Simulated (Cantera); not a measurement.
## Adiabatic ignition

An adiabatic, constant-pressure homogeneous reactor starts with 8.34 % C2H4, 19.3 % O2, 72.4 % N2, equivalence ratio 1.3, at 1073 K and 3750 Torr.

Model: GRI-Mech 3.0 (53 species, 325 reactions), integrated in Cantera. GRI-Mech 3.0 was tuned for natural gas; its chemistry of ethylene as a main component is partial and can be far from experiment.

| t (s) | T (K) | x C2H4 | x O2 | x H2 | x C2H | x CO2 | x NO2 |
|---|---|---|---|---|---|---|---|
| 2.00e-6 | 1073 | 0.0834 | 0.193 | 4.62e-11 | <1e-12 | <1e-12 | <1e-12 |
| 4.33e-6 | 1073 | 0.0834 | 0.193 | 1.00e-10 | <1e-12 | <1e-12 | <1e-12 |
| 9.38e-6 | 1073 | 0.0834 | 0.193 | 2.17e-10 | <1e-12 | <1e-12 | <1e-12 |
| 2.03e-5 | 1073 | 0.0834 | 0.193 | 4.69e-10 | <1e-12 | <1e-12 | <1e-12 |
| 4.40e-5 | 1073 | 0.0834 | 0.193 | 1.02e-9 | <1e-12 | <1e-12 | <1e-12 |
| 9.53e-5 | 1073 | 0.0834 | 0.193 | 2.20e-9 | <1e-12 | <1e-12 | <1e-12 |
| 0.000206 | 1073 | 0.0834 | 0.193 | 4.77e-9 | <1e-12 | <1e-12 | <1e-12 |
| 0.000447 | 1073 | 0.0834 | 0.193 | 1.03e-8 | <1e-12 | <1e-12 | <1e-12 |
| 0.000969 | 1073 | 0.0834 | 0.193 | 2.24e-8 | <1e-12 | <1e-12 | <1e-12 |
| 0.00210 | 1073 | 0.0834 | 0.193 | 4.84e-8 | <1e-12 | <1e-12 | <1e-12 |
| 0.00454 | 1073 | 0.0834 | 0.193 | 1.05e-7 | <1e-12 | <1e-12 | <1e-12 |
| 0.00984 | 1073 | 0.0834 | 0.193 | 2.27e-7 | <1e-12 | <1e-12 | <1e-12 |
| 0.0213 | 1073 | 0.0834 | 0.193 | 5.12e-7 | <1e-12 | 1.67e-11 | <1e-12 |
| 0.0462 | 2796 | <1e-12 | 0.00218 | 0.0256 | <1e-12 | 0.0639 | 5.32e-7 |
| 0.100 | 2796 | <1e-12 | 0.00218 | 0.0256 | <1e-12 | 0.0639 | 5.32e-7 |
x: mole fraction; the columns are a selection and need not sum to one.

```json
{
  "time_of_steepest_temperature_rise": "24.4 ms",
  "temperature at 0.100 s": "2796 K",
  "equilibrium_temperature": "2796 K",
  "x(C2H4) at 0.100 s": "<1e-12 (gas-phase equilibrium <1e-12)",
  "x(O2) at 0.100 s": "0.00218 (gas-phase equilibrium 0.00218)",
  "x(H2) at 0.100 s": "0.0256 (gas-phase equilibrium 0.0256)"
}
```
